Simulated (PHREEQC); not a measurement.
0.5 g of hydrous ferric oxide (600 m²/g; 0.2 weak and 0.005 strong sites per Fe, Dzombak-Morel constants, diffuse double layer) in 1 kg of water with 0.005 mol/kgw of an inert sodium salt and 7.9e-06 mol PbCl2, at 25 °C; the pH is set by adding NaOH or the inert anion's acid. Oxygen is held at 0.21 atm. No CO2 enters from the air. Nothing may precipitate in this run.

Base run: PHREEQC, ion-association model, wateq4f.dat. Each further column changes one thing. The table gives surface potential ψ (mV).

| pH | base | background salt from 0.005 to 0.0005 mol/kgw | oxide from 0.5 to 2.5 g/kgw | 0.0035 mol/kgw NaAsO2 added |
|---|---|---|---|---|
| 3 | 214 | 235 | 209 | 128 |
| 3.5 | 206 | 228 | 202 | 112 |
| 4 | 193 | 214 | 191 | 95 |
| 5 | 158 | 173 | 157 | 65 |
| 5.5 | 137 | 148 | 137 | 52 |
| 6 | 114 | 121 | 114 | 42 |
| 6.5 | 89 | 94 | 89 | 33 |
| 7 | 63 | 65 | 62 | 25 |
| 8 | 7 | 7 | 6 | 11 |
| 8.5 | -21 | -22 | -22 | 3 |
| 9 | -49 | -51 | -50 | -7 |

The oxide is taken as insoluble; below pH 4 it would dissolve.
